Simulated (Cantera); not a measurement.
An adiabatic, constant-volume homogeneous reactor starts with 3.05 % C₂H₄, 20.4 % O₂, 76.6 % N₂, equivalence ratio 0.45, at 1450 K and 3900 Torr.

Cantera simulation using GRI-Mech 3.0 (53 species, 325 reactions); the numbers are that mechanism's predictions, not measurements. GRI-Mech 3.0 was tuned for natural gas; its chemistry of ethylene as a main component is partial and can be far from experiment.

x: mole fraction; the columns are a selection and need not sum to one.

```json
[
 {"t (s)": "3.00e-6", "T (K)": "1450", "P (bar)": "5.20", "x C₂H₄": "0.0305", "x O₂": "0.204", "x CH₂CO": "3.89e-8", "x CH₄": "6.01e-10", "x NO": "<1e-12", "x NO₂": "<1e-12", "x N₂O": "<1e-12"},
 {"t (s)": "6.83e-6", "T (K)": "1450", "P (bar)": "5.20", "x C₂H₄": "0.0305", "x O₂": "0.204", "x CH₂CO": "3.23e-6", "x CH₄": "6.30e-8", "x NO": "<1e-12", "x NO₂": "<1e-12", "x N₂O": "1.16e-11"},
 {"t (s)": "1.55e-5", "T (K)": "…", "P (bar)": "8.16", "x C₂H₄": "…", "x O₂": "…", "x CH₂CO": "…", "x CH₄": "…", "x NO": "…", "x NO₂": "…", "x N₂O": "…"},
 {"t (s)": "3.54e-5", "T (K)": "2646", "P (bar)": "9.56", "x C₂H₄": "<1e-12", "x O₂": "0.110", "x CH₂CO": "<1e-12", "x CH₄": "<1e-12", "x NO": "0.000373", "x NO₂": "6.90e-7", "x N₂O": "3.32e-6"},
 {"t (s)": "8.05e-5", "T (K)": "2662", "P (bar)": "9.61", "x C₂H₄": "<1e-12", "x O₂": "0.110", "x CH₂CO": "<1e-12", "x CH₄": "<1e-12", "x NO": "0.00114", "x NO₂": "1.93e-6", "x N₂O": "3.18e-6"},
 {"t (s)": "0.000183", "T (K)": "2658", "P (bar)": "9.60", "x C₂H₄": "<1e-12", "x O₂": "0.109", "x CH₂CO": "<1e-12", "x CH₄": "<1e-12", "x NO": "0.00276", "x NO₂": "4.68e-6", "x N₂O": "3.16e-6"},
 {"t (s)": "0.000417", "T (K)": "2652", "P (bar)": "9.57", "x C₂H₄": "<1e-12", "x O₂": "0.107", "x CH₂CO": "<1e-12", "x CH₄": "<1e-12", "x NO": "…", "x NO₂": "…", "x N₂O": "3.15e-6"},
 {"t (s)": "0.000949", "T (K)": "2641", "P (bar)": "9.53", "x C₂H₄": "<1e-12", "x O₂": "0.105", "x CH₂CO": "<1e-12", "x CH₄": "<1e-12", "x NO": "0.0111", "x NO₂": "1.87e-5", "x N₂O": "3.15e-6"},
 {"t (s)": "0.00216", "T (K)": "2630", "P (bar)": "9.49", "x C₂H₄": "<1e-12", "x O₂": "0.102", "x CH₂CO": "<1e-12", "x CH₄": "<1e-12", "x NO": "0.0165", "x NO₂": "2.76e-5", "x N₂O": "3.19e-6"},
 {"t (s)": "0.00491", "T (K)": "2624", "P (bar)": "9.47", "x C₂H₄": "<1e-12", "x O₂": "0.101", "x CH₂CO": "<1e-12", "x CH₄": "<1e-12", "x NO": "0.0190", "x NO₂": "3.17e-5", "x N₂O": "3.21e-6"},
 {"t (s)": "0.0112", "T (K)": "2624", "P (bar)": "9.46", "x C₂H₄": "<1e-12", "x O₂": "0.101", "x CH₂CO": "<1e-12", "x CH₄": "<1e-12", "x NO": "0.0192", "x NO₂": "3.22e-5", "x N₂O": "3.22e-6"},
 {"t (s)": "0.0255", "T (K)": "2624", "P (bar)": "9.46", "x C₂H₄": "<1e-12", "x O₂": "0.101", "x CH₂CO": "<1e-12", "x CH₄": "<1e-12", "x NO": "0.0192", "x NO₂": "3.22e-5", "x N₂O": "3.22e-6"},
 {"t (s)": "0.0579", "T (K)": "2624", "P (bar)": "9.46", "x C₂H₄": "<1e-12", "x O₂": "0.101", "x CH₂CO": "<1e-12", "x CH₄": "<1e-12", "x NO": "0.0192", "x NO₂": "3.22e-5", "x N₂O": "3.22e-6"},
 {"t (s)": "0.132", "T (K)": "2624", "P (bar)": "9.46", "x C₂H₄": "<1e-12", "x O₂": "0.101", "x CH₂CO": "<1e-12", "x CH₄": "<1e-12", "x NO": "0.0192", "x NO₂": "3.22e-5", "x N₂O": "3.22e-6"},
 {"t (s)": "0.300", "T (K)": "2624", "P (bar)": "9.46", "x C₂H₄": "<1e-12", "x O₂": "0.101", "x CH₂CO": "<1e-12", "x CH₄": "<1e-12", "x NO": "0.0192", "x NO₂": "3.22e-5", "x N₂O": "3.22e-6"}
]
```

Question: What belongs in the gaps?

Answer: 
- 1.55e-5, T (K): 2199
- 1.55e-5, x C₂H₄: 2.63e-9
- 1.55e-5, x O₂: 0.124
- 1.55e-5, x CH₂CO: 4.91e-5
- 1.55e-5, x CH₄: 2.03e-7
- 1.55e-5, x NO: 5.33e-6
- 1.55e-5, x NO₂: 1.56e-8
- 1.55e-5, x N₂O: 1.41e-6
- 0.000417, x NO: 0.00595
- 0.000417, x NO₂: 1.01e-5
